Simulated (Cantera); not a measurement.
## Silicon carbide growth: CH₃SiCl₃ + CH₄ + H₂

Feed: 1 mol CH₃SiCl₃, 0.01 mol CH₄, 6.8 mol H₂.

Method: chemical equilibrium by Gibbs-energy minimisation in Cantera with the NASA 1993 tables (ideal gas, pure condensed phases). Candidate condensed phases: C, C₆H₆, C₇H₈, C₈H₁₈, Si, SiC; 109 gas species. The feed counts by its element totals alone. The tables' values for SiCl₃ are old estimates. The numbers say what is thermodynamically allowed, not how fast it happens.

Task: Map the stable condensed phases over T = 1377, 1477, 1577, 1677, 1777, 1877, 1977, 2077, 2177, 2277 °C and P in Pa = 100, 320, 1000, 3200, 10000, 32000, 100000.

Result: 
```
T in °C \ P in Pa
            100    320   1000   3200  10000  32000 100000
   2277       A      A      A      A      B      B      B
   2177       A      A      A      B      B      B      B
   2077       A      A      B      B      B      B      B
   1977       A      B      B      B      B      B      B
   1877       B      B      B      B      B      B      B
   1777       B      B      B      B      B      B      B
   1677       B      B      B      B      B      B      B
   1577       B      B      B      B      B      B      B
   1477       B      B      B      B      B      B      B
   1377       B      B      B      B      B      B      B
```
A: C; B: C + SiC.
